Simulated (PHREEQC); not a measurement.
PHREEQC input (ion-association model, phreeqc.dat):

```
SOLUTION_MASTER_SPECIES
  Tma  Tma+  0  Tma  74.145  # tetramethylammonium, taken as a free cation
SOLUTION_SPECIES
  Tma+ = Tma+
    -log_k 0
    -gamma 4.0 0
SOLUTION 1
  temp 9.1
  units mmol/kgw
  pH 7 charge
  F 46.039
  N(-3) 23
  Tma 0.039
  B 0.047
  Cl 9
END
```

Output (species under 1e-08 mol/kgw left out):

```
Initial solution 1.

-----------------------------Solution composition------------------------------

	Elements           Molality       Moles

	B                 4.700e-05   4.700e-05
	Cl                9.000e-03   9.000e-03
	F                 4.604e-02   4.604e-02
	N(-3)             2.300e-02   2.300e-02
	Tma               3.900e-05   3.900e-05

----------------------------Description of solution----------------------------

                                       pH  =   2.707      Charge balance
                                       pe  =   4.000
    Specific Conductance (µS/cm,   9°C)  = 2389
                        Density (g/cm³)  =   1.00053
                               Volume (L)  =   1.00111
                        Activity of water  =   0.999
                 Ionic strength (mol/kgw)  =   2.526e-02
                       Mass of water (kg)  =   1.000e+00
                 Total alkalinity (eq/kg)  =  -3.200e-02
                       Temperature (°C)  =   9.10
                  Electrical balance (eq)  =  -2.121e-18
 Percent error, 100*(Cat-|An|)/(Cat+|An|)  =  -0.00
                               Iterations  =  12
                                  Total H  = 1.111363e+02
                                  Total O  = 5.550622e+01

----------------------------Distribution of species----------------------------

                                               Log       Log       Log    mole V
   Species          Molality    Activity  Molality  Activity     Gamma  cm³/mol

   H+              2.224e-03   1.964e-03    -2.653    -2.707    -0.054      0.00
   H2O             5.551e+01   9.987e-01     1.744    -0.001     0.000     18.02
B             4.700e-05
   BF4-            4.654e-05   4.012e-05    -4.332    -4.397    -0.064     (0)
   BF3OH-          4.467e-07   3.851e-07    -6.350    -6.414    -0.064     (0)
   BF2(OH)2-       1.198e-08   1.032e-08    -7.922    -7.986    -0.064     (0)
Cl            9.000e-03
   Cl-             9.000e-03   7.730e-03    -2.046    -2.112    -0.066     17.41
F             4.604e-02
   HF              2.826e-02   2.842e-02    -1.549    -1.546     0.003     11.57
   F-              1.484e-02   1.272e-02    -1.829    -1.895    -0.067     -1.62
   HF2-            1.376e-03   1.187e-03    -2.861    -2.926    -0.064     21.11
   BF4-            4.654e-05   4.012e-05    -4.332    -4.397    -0.064     (0)
   BF3OH-          4.467e-07   3.851e-07    -6.350    -6.414    -0.064     (0)
   BF2(OH)2-       1.198e-08   1.032e-08    -7.922    -7.986    -0.064     (0)
N(-3)         2.300e-02
   NH4+            2.300e-02   1.958e-02    -1.638    -1.708    -0.070     17.33
Tma           3.900e-05
   Tma+            3.900e-05   3.354e-05    -4.409    -4.474    -0.065     (0)

------------------------------Saturation indices-------------------------------

  Phase               SI** log IAP   log K(282 K,   1 atm)

  H2(g)           -13.44    -16.49   -3.05  H2
  H2O(g)           -1.94     -0.00    1.94  H2O
  NH3(g)          -10.91     -8.76    2.15  NH3
  O2(g)           -62.06    -64.82   -2.76  O2

**For a gas, SI = log10(fugacity). Fugacity = pressure * phi / 1 atm.
  For ideal gases, phi = 1.
```

This is a speciation only: nothing precipitates in the calculation. Complexes and solids missing from the database can't appear. (CH3)4N+ isn't in the database: it is added as a free cation with an ion size of 4 Å. Constants without temperature data keep their 25 °C values here. Real BF4- forms and hydrolyses slowly; the run takes it at equilibrium. Rows of some solids may be left out of the saturation table. The pe isn't typed and stays at its default of 4, so the indices of metals, sulfur and redox gases mean little. The printed conductance leaves out ions that have no diffusion coefficient in the database. Solids whose constants lack an enthalpy keep their 25 °C log K in the table.
